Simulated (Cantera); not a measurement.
Standard-state values (1 bar) from the NASA 1993 polynomials, evaluated with Cantera. Values are per mole of reaction as written; species without (g) are pure solids or liquids, kept so even where they would boil at 1 bar.

4 Al + H2O2(g) ⇌ H2(g) + 2 Al2O(g)

```json
[
 {"T (K)": "300", "ΔH° (kJ)": "-154.1", "ΔS° (J/K)": "287.6", "ΔG° (kJ)": "-240.3", "log10 K": "41.85", "condensed phases": "Al(s)"},
 {"T (K)": "850", "ΔH° (kJ)": "-164.8", "ΔS° (J/K)": "269.8", "ΔG° (kJ)": "-394.2", "log10 K": "24.22", "condensed phases": "Al(s)"},
 {"T (K)": "1000", "ΔH° (kJ)": "[?]", "ΔS° (J/K)": "[?]", "ΔG° (kJ)": "[?]", "log10 K": "[?]", "condensed phases": "Al(l)"},
 {"T (K)": "1150", "ΔH° (kJ)": "[?]", "ΔS° (J/K)": "[?]", "ΔG° (kJ)": "[?]", "log10 K": "[?]", "condensed phases": "Al(l)"},
 {"T (K)": "1300", "ΔH° (kJ)": "[?]", "ΔS° (J/K)": "[?]", "ΔG° (kJ)": "[?]", "log10 K": "[?]", "condensed phases": "Al(l)"},
 {"T (K)": "1450", "ΔH° (kJ)": "[?]", "ΔS° (J/K)": "[?]", "ΔG° (kJ)": "[?]", "log10 K": "[?]", "condensed phases": "Al(l)"},
 {"T (K)": "1600", "ΔH° (kJ)": "-237.5", "ΔS° (J/K)": "198.9", "ΔG° (kJ)": "-555.7", "log10 K": "18.14", "condensed phases": "Al(l)"},
 {"T (K)": "1750", "ΔH° (kJ)": "-243.7", "ΔS° (J/K)": "195.1", "ΔG° (kJ)": "-585.2", "log10 K": "17.47", "condensed phases": "Al(l)"},
 {"T (K)": "1900", "ΔH° (kJ)": "-250.1", "ΔS° (J/K)": "191.7", "ΔG° (kJ)": "-614.2", "log10 K": "16.89", "condensed phases": "Al(l)"}
]
```

Task: Fill in the missing entries.

Result: 
- 1000, ΔH° (kJ): -213.6
- 1000, ΔS° (J/K): 217.5
- 1000, ΔG° (kJ): -431.1
- 1000, log10 K: 22.52
- 1150, ΔH° (kJ): -219.4
- 1150, ΔS° (J/K): 212.1
- 1150, ΔG° (kJ): -463.3
- 1150, log10 K: 21.04
- 1300, ΔH° (kJ): -225.3
- 1300, ΔS° (J/K): 207.3
- 1300, ΔG° (kJ): -494.8
- 1300, log10 K: 19.88
- 1450, ΔH° (kJ): -231.3
- 1450, ΔS° (J/K): 202.9
- 1450, ΔG° (kJ): -525.5
- 1450, log10 K: 18.93
